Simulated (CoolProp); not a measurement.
The fluid at 293.15 K and 2.18 MPa (liquid) is heated at constant pressure to 440.7 K. The same conditions are run with several fluids, on thermodynamics alone (safety and materials aside).

Values from CoolProp's reference Helmholtz-energy equation of state of each fluid (propylene glycol: Eisenbach 2021; R21: Platzer 1990; diethyl ether: Thol 2014; n-hexane: Thol 2019; R410A: Lemmon 2003). The equations of Platzer and Polt are older, rougher fits. Blends and air are pseudo-pure fits.

**Question.** Rank propylene glycol, R21, diethyl ether, n-hexane, R410A by heat (kJ/kg), highest first.

**Answer.** diethyl ether (582), propylene glycol (423), n-hexane (384), R410A (347), R21 (311)

```tsv
fluid	final phase	final density (kg/m³)
propylene glycol	liquid	915
R21	gas	74.5
diethyl ether	gas	67.5
n-hexane	liquid	502
R410A	gas	46.3
```
